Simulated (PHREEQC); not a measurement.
Part of a PHREEQC output (ion-association model, wateq4f.dat) (species under 1e-09 mol/kgw left out):

```
Initial solution 1.

-----------------------------Solution composition------------------------------

	Elements           Molality       Moles

	Cl                7.900e-03   7.900e-03
	Mg                2.500e-03   2.500e-03
	Na                2.900e-03   2.900e-03
	S(6)              2.800e-02   2.800e-02

----------------------------Description of solution----------------------------

                                       pH  =   1.569      Charge balance
                                       pe  =   4.000
                        Activity of water  =   0.999
                 Ionic strength (mol/kgw)  =   4.278e-02
                       Mass of water (kg)  =   1.000e+00
                 Total alkalinity (eq/kg)  =  -5.600e-02
                       Temperature (°C)  =  90.00
                  Electrical balance (eq)  =   4.550e-13
 Percent error, 100*(Cat-|An|)/(Cat+|An|)  =   0.00
                               Iterations  =   9
                                  Total H  = 1.110684e+02
                                  Total O  = 5.561822e+01

----------------------------Distribution of species----------------------------

                                               Log       Log       Log    mole V
   Species          Molality    Activity  Molality  Activity     Gamma  cm³/mol

   H+              3.202e-02   2.700e-02    -1.495    -1.569    -0.074      0.00
   H2O             5.551e+01   9.988e-01     1.744    -0.001     0.000     18.66
Cl            7.900e-03
   Cl-             7.900e-03   6.326e-03    -2.102    -2.199    -0.096     (0)
Mg            2.500e-03
   Mg+2            1.597e-03   7.291e-04    -2.797    -3.137    -0.340     (0)
   MgSO4           9.032e-04   9.121e-04    -3.044    -3.040     0.004     (0)
Na            2.900e-03
   Na+             2.873e-03   2.329e-03    -2.542    -2.633    -0.091     (0)
   NaSO4-          2.704e-05   2.210e-05    -4.568    -4.656    -0.088     (0)
S(6)          2.800e-02
   HSO4-           2.398e-02   1.940e-02    -1.620    -1.712    -0.092     (0)
   SO4-2           3.091e-03   1.350e-03    -2.510    -2.870    -0.360     (0)
   MgSO4           9.032e-04   9.121e-04    -3.044    -3.040     0.004     (0)
   NaSO4-          2.704e-05   2.210e-05    -4.568    -4.656    -0.088     (0)

------------------------------Saturation indices-------------------------------

  Phase               SI** log IAP   log K(363 K,   1 atm)

  Brucite         -13.29     -0.00   13.28  Mg(OH)2
  Epsomite         -4.24     -6.01   -1.77  MgSO4:7H2O
  H2(g)           -11.14    -14.52   -3.38  H2
  H2O(g)           -0.13     -0.00    0.13  H2O
  Halite           -6.53     -4.83    1.70  NaCl
  Mirabilite       -9.52     -8.14    1.38  Na2SO4:10H2O
  O2(g)           -43.01    -46.12   -3.11  O2
  Thenardite       -7.88     -8.14   -0.25  Na2SO4

**For a gas, SI = log10(fugacity). Fugacity = pressure * phi / 1 atm.
  For ideal gases, phi = 1.
```

Question: What share of the S does its main species hold, and what mean charge does dissolved S carry?

Answer: HSO4- holds 86 % of the S; over all its species the charge per S is -1.08.

This is a speciation only: nothing precipitates in the calculation. Constants without temperature data keep their 25 °C values here. Rows of some solids may be left out of the saturation table. The pe isn't typed and stays at its default of 4, so the indices of metals, sulfur and redox gases mean little. Solids whose constants lack an enthalpy keep their 25 °C log K in the table.
